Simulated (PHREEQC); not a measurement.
A made-up water analysis in mmol/kgw, 20 °C, pH 6.56, pe 10.3:

```csv
constituent,mmol/kgw
Na,3.1
K,0.967
Ca,2.4
Mg,4.03
Cl,4.32
S(6),4.98
Alkalinity (meq/kgw),2.95
Si,0.107
Cu(2),0.156
N(5),0.202
Zn,0.00607
O(0) (counted as O atoms),0.52
Ba,0.02
```

Valence states are taken as typed.

Computed with PHREEQC (ion-association model, wateq4f.dat).

```
quantity                   before    after
------------------------  -------  -------
ionic strength (mol/kgw)   0.0235   0.0303
SO4-2 (mol/kgw)           0.00370  0.00787
Mg+2 (mol/kgw)            0.00319  0.00272
HCO3- (mol/kgw)           0.00269  0.00272
Ca+2 (mol/kgw)            0.00193  0.00167
CO2 (mol/kgw)             0.00154  0.00154
SI of Quartz (SiO2)         +0.09    +0.09
SI of Cu(OH)2 (Cu(OH)2)     -0.28    -0.32
```

Name the change that produced these shifts.
A) all concentrations times 2 at the same typed pH
B) S(6) from 4.98 to 9.96 mmol/kgw
C) pH from 6.56 to 6.26 at the same alkalinity

B, S(6) from 4.98 to 9.96 mmol/kgw

Precipitation was switched off in this run. Some of these states are supersaturated (in Barite, Malachite, for instance). The database's zinc carbonate complexes are estimates, stronger than later reviews accept.
